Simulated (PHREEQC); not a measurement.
PHREEQC input (ion-association model, wateq4f.dat):

```
SOLUTION 1
  temp 25
  units mmol/kgw
  pH 7 charge
  Cl 10.34
  Zn 5.1
  Na 0.14
  S(6) 0.1
END
```

Output (species under 1e-12 mol/kgw left out):

```
Initial solution 1.

-----------------------------Solution composition------------------------------

	Elements           Molality       Moles

	Cl                1.034e-02   1.034e-02
	Na                1.400e-04   1.400e-04
	S(6)              1.000e-04   1.000e-04
	Zn                5.100e-03   5.100e-03

----------------------------Description of solution----------------------------

                                       pH  =   3.747      Charge balance
                                       pe  =   4.000
                        Activity of water  =   1.000
                 Ionic strength (mol/kgw)  =   1.544e-02
                       Mass of water (kg)  =   1.000e+00
                 Total alkalinity (eq/kg)  =  -2.000e-04
                       Temperature (°C)  =  25.00
                  Electrical balance (eq)  =   9.949e-15
 Percent error, 100*(Cat-|An|)/(Cat+|An|)  =   0.00
                               Iterations  =   7
                                  Total H  = 1.110126e+02
                                  Total O  = 5.550662e+01

----------------------------Distribution of species----------------------------

                                               Log       Log       Log    mole V
   Species          Molality    Activity  Molality  Activity     Gamma  cm³/mol

   H+              1.992e-04   1.790e-04    -3.701    -3.747    -0.046      0.00
   OH-             6.351e-11   5.590e-11   -10.197   -10.253    -0.055     (0)
   H2O             5.551e+01   9.997e-01     1.744    -0.000     0.000     18.07
Cl            1.034e-02
   Cl-             1.025e-02   9.028e-03    -1.989    -2.044    -0.055     (0)
   ZnCl+           8.589e-05   7.576e-05    -4.066    -4.121    -0.054     (0)
   ZnCl2           7.137e-07   7.162e-07    -6.146    -6.145     0.002     (0)
   ZnCl3-          8.225e-09   7.255e-09    -8.085    -8.139    -0.054     (0)
   ZnOHCl          5.186e-09   5.205e-09    -8.285    -8.284     0.002     (0)
   ZnCl4-2         5.331e-11   3.283e-11   -10.273   -10.484    -0.211     (0)
Na            1.400e-04
   Na+             1.400e-04   1.238e-04    -3.854    -3.907    -0.053     (0)
   NaSO4-          2.944e-08   2.612e-08    -7.531    -7.583    -0.052     (0)
S(6)          1.000e-04
   SO4-2           6.845e-05   4.209e-05    -4.165    -4.376    -0.211     (0)
   ZnSO4           3.066e-05   3.076e-05    -4.513    -4.512     0.002     (0)
   HSO4-           8.289e-07   7.327e-07    -6.082    -6.135    -0.054     (0)
   NaSO4-          2.944e-08   2.612e-08    -7.531    -7.583    -0.052     (0)
   Zn(SO4)2-2      1.731e-08   1.053e-08    -7.762    -7.978    -0.216     (0)
Zn            5.100e-03
   Zn+2            4.983e-03   3.118e-03    -2.303    -2.506    -0.204     (0)
   ZnCl+           8.589e-05   7.576e-05    -4.066    -4.121    -0.054     (0)
   ZnSO4           3.066e-05   3.076e-05    -4.513    -4.512     0.002     (0)
   ZnCl2           7.137e-07   7.162e-07    -6.146    -6.145     0.002     (0)
   ZnOH+           2.162e-08   1.909e-08    -7.665    -7.719    -0.054     (0)
   Zn(SO4)2-2      1.731e-08   1.053e-08    -7.762    -7.978    -0.216     (0)
   ZnCl3-          8.225e-09   7.255e-09    -8.085    -8.139    -0.054     (0)
   ZnOHCl          5.186e-09   5.205e-09    -8.285    -8.284     0.002     (0)
   ZnCl4-2         5.331e-11   3.283e-11   -10.273   -10.484    -0.211     (0)
   Zn(OH)2         1.219e-12   1.224e-12   -11.914   -11.912     0.002     (0)

------------------------------Saturation indices-------------------------------

  Phase               SI** log IAP   log K(298 K,   1 atm)

  Bianchite        -5.12     -6.88   -1.76  ZnSO4:6H2O
  Goslarite        -4.92     -6.88   -1.96  ZnSO4:7H2O
  H2(g)           -15.49    -18.64   -3.15  H2
  H2O(g)           -1.51     -0.00    1.51  H2O
  Halite           -7.53     -5.95    1.58  NaCl
  Mirabilite      -11.08    -12.19   -1.11  Na2SO4:10H2O
  O2(g)           -52.20    -55.09   -2.89  O2
  Thenardite      -12.01    -12.19   -0.18  Na2SO4
  Zincite(c)       -6.15      4.99   11.14  ZnO
  Zincosite        -9.89     -6.88    3.01  ZnSO4
  Zn(OH)2-a        -7.46      4.99   12.45  Zn(OH)2
  Zn(OH)2-b        -6.76      4.99   11.75  Zn(OH)2
  Zn(OH)2-c        -7.21      4.99   12.20  Zn(OH)2
  Zn(OH)2-e        -6.51      4.99   11.50  Zn(OH)2
  Zn(OH)2-g        -6.72      4.99   11.71  Zn(OH)2
  Zn2(OH)2SO4      -9.39     -1.89    7.50  Zn2(OH)2SO4
  Zn2(OH)3Cl      -11.02      4.18   15.20  Zn2(OH)3Cl
  Zn3O(SO4)2      -27.80     -8.78   19.02  ZnO:2ZnSO4
  Zn4(OH)6SO4     -20.32      8.08   28.40  Zn4(OH)6SO4
  Zn5(OH)8Cl2     -25.14     13.36   38.50  Zn5(OH)8Cl2
  ZnCl2           -13.62     -6.59    7.03  ZnCl2
  ZnMetal         -36.26    -10.51   25.76  Zn
  ZnO(a)           -6.32      4.99   11.31  ZnO
  ZnSO4:H2O        -6.31     -6.88   -0.57  ZnSO4:H2O

**For a gas, SI = log10(fugacity). Fugacity = pressure * phi / 1 atm.
  For ideal gases, phi = 1.
```

This is a speciation only: nothing precipitates in the calculation. Complexes and solids missing from the database can't appear. Rows of some solids may be left out of the saturation table. The pe isn't typed and stays at its default of 4, so the indices of metals, sulfur and redox gases mean little.
